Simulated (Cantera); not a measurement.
Feed: 1 mol CH3Cl, 0.39 mol HCl, 3 mol H2, held at 2148 K and 0.0465 Torr.

Cantera equilibrium calculation (NASA polynomials, part measured and part estimated; ideal gas, pure solids and liquids). Candidate condensed phases: C, C6H6, C7H8, C8H18; 91 gas species. Rates play no part.

Base state: H2 0.444, H 0.353, HCl 0.128, Cl 0.0746, C2H2 (acetylene) 0.000850, C2H 2.02e-5, C3 1.32e-5 (mole fractions); condensed: C(graphite).

Question: What changes in the equilibrium state with this change: CH3Cl replaced by CHF3?

Answer: 
```tsv
species	before	after
HF	0	0.480
H	0.353	0.244
H2	0.444	0.212
HCl	0.128	0.0339
Cl	0.0746	0.0285
F	0	0.000397
C2H2 (acetylene)	0.000850	0.000407
C(graphite), mol	0.988	0.994
```
